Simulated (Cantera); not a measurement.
Feed: 1 mol SF6, 5.7 mol H2O, 0.22 mol O2, 0.052 mol H2, at 600 °C and 13300 Pa.

Method: chemical equilibrium by Gibbs-energy minimisation in Cantera with the NASA 1993 tables (ideal gas, pure condensed phases). Candidate condensed phases: H2O, H2SO4, S; 43 gas species. Kinetics and transport are ignored.

Base state: HF 0.587, H2O 0.269, SO2 0.0547, O2 0.0463, SO3 0.0430, HSO3F 4.75e-5, H2SO4 3.22e-5 (mole fractions); condensed: gas only.

Task: What changes in the equilibrium state with this change: H2O from 5.7 to 0.075 mol?

Result: 
| species | before | after |
|---|---|---|
| SF6 | <1e-9 | 0.647 |
| HF | 0.587 | 0.175 |
| O2 | 0.0463 | 0.134 |
| H2O | 0.269 | <1e-9 |
| SO2 | 0.0547 | <1e-9 |
| SO3 | 0.0430 | <1e-9 |
| SO2F2 | 2.81e-6 | 0.0439 |
| HSO3F | 4.75e-5 | <1e-9 |
| H2SO4 | 3.22e-5 | <1e-9 |
